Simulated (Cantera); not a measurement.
Cantera run:

```python
import numpy as np
import cantera as ct

gas_names = """
    O2 N2
""".split()
cond_names = """
    Ti(a) TiN(s) TiO(a) TiO2(ru) Ti2O3(b) Ti3O5(b) Ti4O7(s)
""".split()


# ... load() reads the species with a 1 bar reference pressure and builds the phases ...
species = {s.name: s for s in load("nasa_gas.yaml", gas_names) + load("nasa_condensed.yaml", cond_names)}
T = 1150
g = {n: (s.thermo.h(T) - T * s.thermo.s(T)) / (ct.gas_constant * T * np.log(10)) for n, s in species.items()}
valid = cond_names  # the entries whose range holds T


def stable(la, lb):
    # potentials (over RT ln 10) of the two non-metals from log10 p(O2) and log10 p(N2) in bar
    mu = {}
    mu["O"] = (g["O2"] + la) / 2
    mu["N"] = (g["N2"] + lb) / 2
    cost = {}
    for n in valid:
        c = species[n].composition
        cost[n] = (g[n] - sum(c.get(e, 0) * m for e, m in mu.items())) / c["Ti"]
    return min(cost, key=cost.get)


results = []
for lb in [0, -0.9, -1.9, -2.8, -3.7, -4.6, -5.6, -6.5, -7.4, -8.4, -9.3, -10.2, -11.1, -12.1, -13]:
    row = [stable(la, lb) for la in [-36, -33.2, -30.5, -27.7, -24.9, -22.2, -19.4, -16.6, -13.8, -11.1, -8.3, -5.5, -2.8, 0]]
    results.append(row)
    print(f"{lb:6.1f}  " + " ".join(f"{valid.index(n):x}" for n in row))
print("key: " + ", ".join(f"{i:x} {n}" for i, n in enumerate(valid)))
```

Output:

```
   0.0  1 1 1 1 1 3 3 3 3 3 3 3 3 3
  -0.9  1 1 1 1 1 3 3 3 3 3 3 3 3 3
  -1.9  1 1 1 1 1 3 3 3 3 3 3 3 3 3
  -2.8  1 1 1 1 1 3 3 3 3 3 3 3 3 3
  -3.7  1 1 1 1 5 3 3 3 3 3 3 3 3 3
  -4.6  1 1 1 1 5 3 3 3 3 3 3 3 3 3
  -5.6  1 1 1 1 5 3 3 3 3 3 3 3 3 3
  -6.5  1 1 1 1 5 3 3 3 3 3 3 3 3 3
  -7.4  1 1 1 1 5 3 3 3 3 3 3 3 3 3
  -8.4  1 1 1 4 5 3 3 3 3 3 3 3 3 3
  -9.3  1 1 1 4 5 3 3 3 3 3 3 3 3 3
 -10.2  1 1 1 4 5 3 3 3 3 3 3 3 3 3
 -11.1  1 1 1 4 5 3 3 3 3 3 3 3 3 3
 -12.1  1 1 4 4 5 3 3 3 3 3 3 3 3 3
 -13.0  1 1 4 4 5 3 3 3 3 3 3 3 3 3
key: 0 Ti(a), 1 TiN(s), 2 TiO(a), 3 TiO2(ru), 4 Ti2O3(b), 5 Ti3O5(b), 6 Ti4O7(s)
```

Standard-state values (1 bar) from the NASA 1993 polynomials, evaluated with Cantera. TiN, TiO: taken at fixed stoichiometry. Not in the tables: Magnéli phases beyond Ti4O7, Ti2N.
